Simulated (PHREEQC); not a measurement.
Part of a PHREEQC output (ion-association model, phreeqc.dat) (species under 1e-09 mol/kgw left out):

```
Initial solution 1.

-----------------------------Solution composition------------------------------

	Elements           Molality       Moles

	C(4)              6.300e-03   6.300e-03
	Cl                1.600e-03   1.600e-03
	K                 1.600e-03   1.600e-03
	Na                1.510e-02   1.510e-02
	P                 2.500e-03   2.500e-03

----------------------------Description of solution----------------------------

                                       pH  =  10.207      Charge balance
                                       pe  =   4.000
    Specific Conductance (µS/cm,  25°C)  = 1603
                        Density (g/cm³)  =   0.99804
                               Volume (L)  =   1.00306
                        Activity of water  =   1.000
                 Ionic strength (mol/kgw)  =   2.177e-02
                       Mass of water (kg)  =   1.000e+00
                 Total alkalinity (eq/kg)  =   1.260e-02
                       Total CO2 (mol/kg)  =   6.300e-03
                       Temperature (°C)  =  25.00
                  Electrical balance (eq)  =   5.963e-19
 Percent error, 100*(Cat-|An|)/(Cat+|An|)  =   0.00
                               Iterations  =   9
                                  Total H  = 1.110178e+02
                                  Total O  = 5.553531e+01

----------------------------Distribution of species----------------------------

                                               Log       Log       Log    mole V
   Species          Molality    Activity  Molality  Activity     Gamma  cm³/mol

   OH-             1.891e-04   1.631e-04    -3.723    -3.788    -0.064     -3.98
   H2O             5.551e+01   9.995e-01     1.744    -0.000     0.000     18.07
C(4)          6.300e-03
   CO3-2           3.091e-03   1.784e-03    -2.510    -2.749    -0.239     -4.82
   HCO3-           2.707e-03   2.360e-03    -2.567    -2.627    -0.060     24.84
   NaCO3-          4.850e-04   4.203e-04    -3.314    -3.376    -0.062     -0.82
   NaHCO3          1.670e-05   1.679e-05    -4.777    -4.775     0.002      1.80
   CO2             3.276e-07   3.293e-07    -6.485    -6.482     0.002     34.43
Cl            1.600e-03
   Cl-             1.600e-03   1.382e-03    -2.796    -2.860    -0.064     18.18
K             1.600e-03
   K+              1.596e-03   1.377e-03    -2.797    -2.861    -0.064      9.11
   KHPO4-          4.263e-06   3.716e-06    -5.370    -5.430    -0.060     38.24
Na            1.510e-02
   Na+             1.456e-02   1.265e-02    -1.837    -1.898    -0.061     -1.31
   NaCO3-          4.850e-04   4.203e-04    -3.314    -3.376    -0.062     -0.82
   NaHPO4-         3.916e-05   3.414e-05    -4.407    -4.467    -0.060     35.06
   NaHCO3          1.670e-05   1.679e-05    -4.777    -4.775     0.002      1.80
P             2.500e-03
   HPO4-2          2.418e-03   1.384e-03    -2.617    -2.859    -0.242      7.15
   NaHPO4-         3.916e-05   3.414e-05    -4.407    -4.467    -0.060     35.06
   PO4-3           3.714e-05   1.006e-05    -4.430    -4.997    -0.567    -22.28
   KHPO4-          4.263e-06   3.716e-06    -5.370    -5.430    -0.060     38.24
   H2PO4-          1.586e-06   1.383e-06    -5.800    -5.859    -0.060     33.34

------------------------------Saturation indices-------------------------------

  Phase               SI** log IAP   log K(298 K,   1 atm)

  CO2(g)           -5.01     -6.48   -1.47  CO2
  H2(g)           -28.46    -31.56   -3.10  H2
  H2O(g)           -1.50     -0.00    1.50  H2O
  Halite           -6.33     -4.76    1.57  NaCl
  O2(g)           -26.36    -29.25   -2.89  O2
  Sylvite          -6.62     -5.72    0.90  KCl

**For a gas, SI = log10(fugacity). Fugacity = pressure * phi / 1 atm.
  For ideal gases, phi = 1.
```

Q: What share of the Na does its main species hold, and what mean charge does dissolved Na carry?

A: Na+ holds 96 % of the Na; over all its species the charge per Na is 0.93.

This is a speciation only: nothing precipitates in the calculation. Rows of some solids may be left out of the saturation table. The pe isn't typed and stays at its default of 4, so the indices of metals, sulfur and redox gases mean little.
